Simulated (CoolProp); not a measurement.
A simple Rankine cycle with 1-butene: condensing at 332.15 K, boiler at 2.74 MPa, turbine inlet 524 K, turbine efficiency 0.7, pump efficiency 0.8, no recuperator. Each further row changes one setting.

Model: reference Helmholtz-energy equation of state, Lemmon 2005, in CoolProp. It is a short technical equation, of lower accuracy than the large ones.

```csv
case,thermal efficiency (%),net work (kJ/kg),heat in (kJ/kg),turbine exit temperature (K),volume ratio over the turbine
as stated,8.3,57.8,697,487.1,3.72
condensing temperature 324.15 K,9.3,66.9,716,482.3,4.52
boiler pressure 1.92 MPa,6.2,44.2,709,498.3,2.57
turbine efficiency 0.6,7.0,48.9,697,491.0,3.76
```
